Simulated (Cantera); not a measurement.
Input (Python, Cantera) and output of one run.

```python
import numpy as np
import cantera as ct

gas_names = """
    C CH CH2 CH3 CH2OH CH3O CH4 CH3OH CN CO CO2 COOH C2 C2H CHCO,ketyl C2H2,acetylene C2H2,vinylidene
    CH2CO,ketene C2H3,vinyl CH3CN CH3CO,acetyl C2H4 C2H4O,ethylen CH3CHO,ethanal CH3COOH (HCOOH)2 C2H5
    C2H6 CH3OCH3 C2H5OH CCN CNC C2N2 C2O C3 C3H3,propargyl C3H4,allene C3H4,propyne C3H4,cyclo-
    C3H5,allyl C3H6,propylene C3H6,cyclo- C3H6O C3H7,n-propyl C3H7,i-propyl C3H8 C3H8O,1propanol
    C3H8O,2propanol C3O2 C4 C4H2 C4H4,1,3-cyclo- C4H6,butadiene C4H6,2-butyne C4H6,cyclo- C4H8,1-butene
    C4H8,cis2-buten C4H8,tr2-butene C4H8,isobutene C4H8,cyclo- (CH3COOH)2 C4H9,n-butyl C4H9,i-butyl
    C4H9,s-butyl C4H9,t-butyl C4H10,isobutane C4H10,n-butane C4N2 C5 C5H6,1,3cyclo- C5H8,cyclo-
    C5H10,1-pentene C5H10,cyclo- C5H11,pentyl C5H11,t-pentyl C5H12,n-pentane C5H12,i-pentane
    CH3C(CH3)2CH3 C6H2 C6H5,phenyl C6H5O,phenoxy C6H6 C6H5OH,phenol C6H10,cyclo- C6H12,1-hexene
    C6H12,cyclo- C6H13,n-hexyl C7H7,benzyl C7H8 C7H8O,cresol C7H14,1-heptene C7H15,n-heptyl
    C7H16,n-heptane C8H8,styrene C8H10,ethylbenz C8H16,1-octene C8H17,n-octyl C8H18,isooctane
    C8H18,n-octane C9H19,n-nonyl C10H8,naphthale C10H21,n-decyl C12H9,o-bipheny C12H10,bipheny H HCN HCO
    HCCN HNC HNCO HNO HNO2 HNO3 HO2 H2 HCHO,formaldehy HCOOH H2O H2O2 N NCO NH NH2 NH3 NH2OH NO NO2 NO3
    N2 N2H2 N2H4 N2O O OH O2 O3 Si SiC SiC2 SiC4H12 SiH SiH2 SiH3 SiH4 SiN SiO SiO2 Si2 Si2C Si2N Si3
""".split()
cond_names = """
    C(gr) C6H6(L) C7H8(L) C8H18(L),n-octa H2O(s) H2O(L) Si(cr) Si(L) SiC(b) SiO2(Lqz) SiO2(hqz) SiO2(L)
    Si2N2O(s) Si3N4(a)
""".split()


def load(file, names, dense=False):
    # The tables refer to 1 bar. Condensed volumes are neglected.
    table = {s.name: s for s in ct.Species.list_from_file(file)}
    out = []
    for n in names:
        d = dict(table[n].input_data)
        d["thermo"] = dict(d["thermo"], **{"reference-pressure": 1e5})
        if dense:
            d["equation-of-state"] = {"model": "constant-volume", "density": "1e6 g/cm^3"}
        out.append(ct.Species.from_dict(d))
    return out


gas = ct.Solution(thermo="ideal-gas", species=load("nasa_gas.yaml", gas_names))
cond = {s.name: ct.Solution(thermo="fixed-stoichiometry", species=[s], name=s.name)
        for s in load("nasa_condensed.yaml", cond_names, dense=True)}
atoms = {
    'Si': {'Si': 1},
    'NH3': {'N': 1, 'H': 3},
    'CO': {'C': 1, 'O': 1},
}
top_T = {'C(gr)': 4500, 'SiC(b)': 3050, 'Si2N2O(s)': 2100, 'Si3N4(a)': 2400}  # K; cautious upper limits of use, not melting points


def equilibrate(T, P, feed):
    n = {}
    for name, mol in feed.items():
        for a, k in atoms[name].items():
            n[a] = n.get(a, 0.0) + k * mol
    gas.TPX = T, P, n
    mass = sum(n.values()) * gas.mean_molecular_weight
    gas.equilibrate("TP")
    valid = [c for c in cond.values() if c.min_temp <= T <= top_T.get(c.name, c.max_temp)]
    mix = ct.Mixture([(gas, mass / gas.mean_molecular_weight)] + [(c, 0.0) for c in valid])
    mix.T, mix.P = T, P
    mix.equilibrate("TP", solver="vcs", rtol=1e-11, max_steps=5000)
    return mix


results = []
feed = {'Si': 1, 'NH3': 0.38, 'CO': 12}  # mol
P = 200  # Pa
for T in [748, 848, 948, 1048, 1148, 1248, 1348, 1448, 1548, 1648, 1748, 1848, 1948]:
    mix = equilibrate(T, P, feed)
    results.append((T, P, feed, dict(zip(mix.species_names, mix.species_moles))))
    x = sorted(zip(gas.X, gas.species_names), reverse=True)
    print(f"T = {T:g} K  P = {P:g} Pa  gas = {mix.phase_moles(0):.4g} mol")
    print("   x: " + "  ".join(f"{s} {v:.3e}" for v, s in x if v > 0.0001))
    print("   condensed (mol): " + ("  ".join(f"{mix.phase(i).name} {mix.phase_moles(i):.4g}"
          for i in range(1, mix.n_phases) if mix.phase_moles(i) > 1e-12) or "none"))
```

Result:

```
T = 748 K  P = 200 Pa  gas = 7.886 mol
   x: CO 5.461e-01  CO2 3.575e-01  H2 6.534e-02  N2 2.409e-02  H2O 6.879e-03
   condensed (mol): C(gr) 4.873  SiO2(Lqz) 1
T = 848 K  P = 200 Pa  gas = 10.38 mol
   x: CO 8.906e-01  H2 5.421e-02  CO2 3.619e-02  N2 1.831e-02  H2O 7.127e-04
   condensed (mol): C(gr) 2.383  SiO2(hqz) 1
T = 948 K  P = 200 Pa  gas = 10.73 mol
   x: CO 9.261e-01  H2 5.304e-02  N2 1.771e-02  CO2 3.005e-03
   condensed (mol): C(gr) 2.033  SiO2(hqz) 1
T = 1048 K  P = 200 Pa  gas = 10.76 mol
   x: CO 9.290e-01  H2 5.298e-02  N2 1.766e-02  CO2 3.829e-04
   condensed (mol): C(gr) 2.004  SiO2(hqz) 1
T = 1148 K  P = 200 Pa  gas = 10.76 mol
   x: CO 9.293e-01  H2 5.297e-02  N2 1.766e-02
   condensed (mol): C(gr) 2.001  SiO2(hqz) 1
T = 1248 K  P = 200 Pa  gas = 10.76 mol
   x: CO 9.293e-01  H2 5.297e-02  N2 1.766e-02
   condensed (mol): C(gr) 2  SiO2(hqz) 1
T = 1348 K  P = 200 Pa  gas = 11.06 mol
   x: CO 9.436e-01  H2 5.154e-02  N2 4.311e-03  SiO 5.754e-04
   condensed (mol): C(gr) 1.567  SiO2(hqz) 0.709  Si2N2O(s) 0.1423
T = 1448 K  P = 200 Pa  gas = 12.3 mol
   x: CO 9.365e-01  H2 4.630e-02  SiO 1.283e-02  N2 4.271e-03
   condensed (mol): SiC(b) 0.4766  SiO2(hqz) 0.09068  Si2N2O(s) 0.1374
T = 1548 K  P = 200 Pa  gas = 12.76 mol
   x: CO 9.012e-01  H2 4.459e-02  SiO 3.918e-02  N2 1.488e-02  H 1.454e-04
   condensed (mol): SiC(b) 0.5
T = 1648 K  P = 200 Pa  gas = 12.76 mol
   x: CO 9.011e-01  H2 4.444e-02  SiO 3.918e-02  N2 1.488e-02  H 4.198e-04
   condensed (mol): SiC(b) 0.4998
T = 1748 K  P = 200 Pa  gas = 12.77 mol
   x: CO 9.007e-01  H2 4.409e-02  SiO 3.916e-02  N2 1.486e-02  H 1.073e-03
   condensed (mol): SiC(b) 0.4995
T = 1848 K  P = 200 Pa  gas = 12.78 mol
   x: CO 9.000e-01  H2 4.333e-02  SiO 3.904e-02  N2 1.483e-02  H 2.468e-03  Si 2.444e-04
   condensed (mol): SiC(b) 0.4978
T = 1948 K  P = 200 Pa  gas = 12.81 mol
   x: CO 8.984e-01  H2 4.184e-02  SiO 3.850e-02  N2 1.476e-02  H 5.168e-03  Si 1.193e-03  HCN 1.301e-04
   condensed (mol): SiC(b) 0.4907
```

Equilibrium computed with Cantera from the NASA thermochemical tables; the gas is ideal and each condensed phase is pure. Mutual solubility and eutectic melting of coexisting phases are not modelled. The tables hold silica as quartz up to 1696 K and as liquid above; real silica turns to tridymite and cristobalite and melts near 1996 K.
